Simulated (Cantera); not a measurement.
Mixture: 9.77 % CH4, 17.8 % O2, 66.8 % N2, 5.66 % H2O, at 27.0 bar, adiabatic and at constant pressure. Ignition delay is the time to a rise of 400 K.

Model: GRI-Mech 3.0 (53 species, 325 reactions), integrated in Cantera. The pressure lies above the range GRI-Mech 3.0 was tuned for (to about 10 atm).

### Question
At T0 = 1325 K, what is the delay, and which 7 reactions control it most (d ln τ / d ln k, from doubling and halving each rate constant)?

### Answer
The delay is 0.419 ms.
| reaction | d ln τ / d ln k | faster rate |
|---|---|---|
| 2 CH3 (+M) <=> C2H6 (+M) | 0.55 | lengthens it |
| CH3 + HO2 <=> CH3O + OH | -0.49 | shortens it |
| CH3 + O2 <=> CH3O + O | -0.34 | shortens it |
| CH2O + O2 <=> HCO + HO2 | -0.30 | shortens it |
| CH3 + O2 <=> CH2O + OH | -0.23 | shortens it |
| CH4 + H <=> CH3 + H2 | 0.22 | lengthens it |
| 2 HO2 <=> H2O2 + O2 | 0.18 | lengthens it |
